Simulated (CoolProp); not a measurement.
CHF3 (R23) at 293.15 K and 0.885 MPa flows at 0.18 m/s in a round tube of 50 mm bore and 1.5 µm roughness, fully developed (64/Re and Nu = 3.66 if laminar; Colebrook and Gnielinski if turbulent). Each further row changes one setting.

Model: reference Helmholtz-energy equation of state, Penoncello 2003, in CoolProp.

| case | Reynolds number | Darcy friction factor | pressure drop (Pa/m) | heat-transfer coefficient (W/(m² K)) | mass flow (kg/h) |
|---|---|---|---|---|---|
| as stated | 16800 | [?] | [?] | 14.0 | 35.0 |
| velocity 0.36 m/s | 33500 | [?] | 0.818 | [?] | 69.9 |
| diameter 100 mm | 33500 | [?] | [?] | [?] | 140 |

### Question
Fill in the missing entries.

### Answer

- as stated, Darcy friction factor: 0.0271
- as stated, pressure drop (Pa/m): 0.241
- velocity 0.36 m/s, Darcy friction factor: 0.0230
- velocity 0.36 m/s, heat-transfer coefficient (W/(m² K)): 24.3
- diameter 100 mm, Darcy friction factor: 0.0229
- diameter 100 mm, pressure drop (Pa/m): 0.102
- diameter 100 mm, heat-transfer coefficient (W/(m² K)): 12.1

Viscosity comes from a separate model (Shan 2000). Thermal conductivity comes from a separate model (Shan 2000).
